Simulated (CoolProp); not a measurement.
A single-stage vapour-compression cycle with CHF3 (R23): evaporating at 220.15 K (dew point), condensing at 258.15 K (bubble point), superheat 2 K, subcooling 2 K, compressor efficiency 0.6, no pressure losses. Each further row changes one setting.

Computed with CoolProp (reference Helmholtz-energy equation of state, Penoncello 2003).

| case | cooling COP | pressure ratio | discharge temperature (K) | refrigerating effect (kJ/kg) | volumetric capacity (kJ/m³) |
|---|---|---|---|---|---|
| as stated | 2.78 | 3.85 | 314.2 | 164 | 2930 |
| evaporating temperature 225.15 K | 3.35 | ? | 305.0 | ? | ? |
| condensing temperature 253.15 K | ? | 3.30 | 303.1 | 172 | 3070 |
| subcooling 7 K | 2.91 | 3.85 | 314.2 | 172 | 3070 |
| superheat 12 K | 2.73 | 3.85 | 327.9 | 172 | 2880 |
| compressor efficiency 0.5 | 2.32 | 3.85 | 327.7 | 164 | 2930 |

Q: Some entries are withheld; supply them.

A: 
- evaporating temperature 225.15 K, pressure ratio: 3.13
- evaporating temperature 225.15 K, refrigerating effect (kJ/kg): 166
- evaporating temperature 225.15 K, volumetric capacity (kJ/m³): 3610
- condensing temperature 253.15 K, cooling COP: 3.32
